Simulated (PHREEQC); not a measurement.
Part of a PHREEQC output (ion-association model, phreeqc.dat) (species under 1e-09 mol/kgw left out):

```
Initial solution 1.

-----------------------------Solution composition------------------------------

	Elements           Molality       Moles

	C(4)              5.816e-06   5.816e-06  Equilibrium with CO2(g)
	Cl                1.100e-02   1.100e-02
	F                 1.180e-02   1.180e-02
	N(-3)             4.500e-03   4.500e-03
	Si                1.400e-03   1.400e-03

----------------------------Description of solution----------------------------

                                       pH  =   2.118      Charge balance
                                       pe  =   4.000
    Specific Conductance (µS/cm,  53°C)  = 6534
                        Density (g/cm³)  =   0.98700
                               Volume (L)  =   1.01398
                        Activity of water  =   0.999
                 Ionic strength (mol/kgw)  =   1.377e-02
                       Mass of water (kg)  =   1.000e+00
                 Total alkalinity (eq/kg)  =  -1.830e-02
                       Total CO2 (mol/kg)  =   5.816e-06
                       Temperature (°C)  =  53.00
                  Electrical balance (eq)  =  -1.710e-13
 Percent error, 100*(Cat-|An|)/(Cat+|An|)  =  -0.00
                               Iterations  =  10
                                  Total H  = 1.110480e+02
                                  Total O  = 5.550867e+01

----------------------------Distribution of species----------------------------

                                               Log       Log       Log    mole V
   Species          Molality    Activity  Molality  Activity     Gamma  cm³/mol

   H+              8.481e-03   7.617e-03    -2.072    -2.118    -0.047      0.00
   H2O             5.551e+01   9.994e-01     1.744    -0.000     0.000     18.26
C(4)          5.816e-06
   CO2             5.816e-06   5.834e-06    -5.235    -5.234     0.001     35.82
Cl            1.100e-02
   Cl-             1.100e-02   9.691e-03    -1.959    -2.014    -0.055     18.30
F             1.180e-02
   HF              6.648e-03   6.669e-03    -2.177    -2.176     0.001     13.41
   SiF6-2          7.898e-04   4.857e-04    -3.102    -3.314    -0.211     43.48
   F-              3.902e-04   3.434e-04    -3.409    -3.464    -0.056     -1.48
   HF2-            1.132e-05   9.992e-06    -4.946    -5.000    -0.054     22.73
N(-3)         4.500e-03
   NH4+            4.500e-03   3.942e-03    -2.347    -2.404    -0.057     18.37
   NH3             1.781e-09   1.786e-09    -8.749    -8.748     0.001     24.86
Si            1.400e-03
   SiF6-2          7.898e-04   4.857e-04    -3.102    -3.314    -0.211     43.48
   H4SiO4          6.102e-04   6.121e-04    -3.215    -3.213     0.001     50.37

------------------------------Saturation indices-------------------------------

  Phase               SI** log IAP   log K(326 K,   1 atm)

  Chalcedony        0.04     -3.21   -3.25  SiO2
  CO2(g)           -3.50     -5.23   -1.73  CO2	 Pressure   0.0 atm, phi 1.000
  H2(g)           -12.36    -15.50   -3.14  H2
  H2O(g)           -0.85     -0.00    0.85  H2O
  NH3(g)          -10.02     -8.75    1.27  NH3
  O2(g)           -50.08    -53.13   -3.04  O2
  Quartz            0.39     -3.21   -3.60  SiO2
  SiO2(a)          -0.71     -3.21   -2.50  SiO2

**For a gas, SI = log10(fugacity). Fugacity = pressure * phi / 1 atm.
  For ideal gases, phi = 1.
```

Task: What share of the F does its main species hold, and what mean charge does dissolved F carry?

Result: HF holds 56 % of the F; over all its species the charge per F is -0.17.

Precipitation was switched off in this run. The solution is supersaturated, for example in Quartz (slow to form), so a real one may precipitate; this is no full list. Constants without temperature data keep their 25 °C values here. SiF6-2 is the database's only silicon fluoride. Rows of some solids may be left out of the saturation table. The pe isn't typed and stays at its default of 4, so the indices of metals, sulfur and redox gases mean little. The printed conductance leaves out ions that have no diffusion coefficient in the database. Solids whose constants lack an enthalpy keep their 25 °C log K in the table.
